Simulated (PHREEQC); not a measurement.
Part of a PHREEQC output (ion-association model, wateq4f.dat) (species under 1e-09 mol/kgw left out):

```
Initial solution 1.

-----------------------------Solution composition------------------------------

	Elements           Molality       Moles

	F                 3.238e-02   3.238e-02
	N(-3)             8.940e-03   8.940e-03
	Si                4.300e-03   4.300e-03

----------------------------Description of solution----------------------------

                                       pH  =   2.799      Charge balance
                                       pe  =   4.000
                        Activity of water  =   1.000
                 Ionic strength (mol/kgw)  =   1.500e-02
                       Mass of water (kg)  =   1.000e+00
                 Total alkalinity (eq/kg)  =  -2.344e-02
                       Temperature (°C)  =  25.00
                  Electrical balance (eq)  =   0.000e+00
 Percent error, 100*(Cat-|An|)/(Cat+|An|)  =   0.00
                               Iterations  =   9
                                  Total H  = 1.110545e+02
                                  Total O  = 5.550625e+01

----------------------------Distribution of species----------------------------

                                               Log       Log       Log    mole V
   Species          Molality    Activity  Molality  Activity     Gamma  cm³/mol

   H+              1.766e-03   1.589e-03    -2.753    -2.799    -0.046      0.00
   H2O             5.551e+01   9.996e-01     1.744    -0.000     0.000     18.07
F             3.238e-02
   HF              4.367e-03   4.382e-03    -2.360    -2.358     0.001     (0)
   SiF6-2          4.293e-03   2.659e-03    -2.367    -2.575    -0.208     (0)
   F-              2.086e-03   1.838e-03    -2.681    -2.736    -0.055     (0)
   H2F2            4.987e-05   5.005e-05    -4.302    -4.301     0.001     (0)
   HF2-            3.507e-05   3.091e-05    -4.455    -4.510    -0.055     (0)
N(-3)         8.940e-03
   NH4+            8.940e-03   7.906e-03    -2.049    -2.102    -0.053     (0)
   NH3             2.835e-09   2.835e-09    -8.547    -8.547     0.000     (0)
Si            4.300e-03
   SiF6-2          4.293e-03   2.659e-03    -2.367    -2.575    -0.208     (0)
   H4SiO4          7.095e-06   7.119e-06    -5.149    -5.148     0.001     (0)

------------------------------Saturation indices-------------------------------

  Phase               SI** log IAP   log K(298 K,   1 atm)

  Chalcedony       -1.60     -5.15   -3.55  SiO2
  Cristobalite     -1.56     -5.15   -3.59  SiO2
  H2(g)           -13.60    -16.75   -3.15  H2
  H2O(g)           -1.51     -0.00    1.51  H2O
  NH3(g)          -10.32     -8.55    1.77  NH3
  O2(g)           -55.99    -58.89   -2.89  O2
  Quartz           -1.17     -5.15   -3.98  SiO2
  Silicagel        -2.13     -5.15   -3.02  SiO2
  SiO2(a)          -2.44     -5.15   -2.71  SiO2

**For a gas, SI = log10(fugacity). Fugacity = pressure * phi / 1 atm.
  For ideal gases, phi = 1.
```

Q: What share of the F does its main species hold, and what mean charge does dissolved F carry?

A: SiF6-2 holds 80 % of the F; over all its species the charge per F is -0.33.

No solid was allowed to form. SiF6-2 is the database's only silicon fluoride. Rows of some solids may be left out of the saturation table. The pe isn't typed and stays at its default of 4, so the indices of metals, sulfur and redox gases mean little.
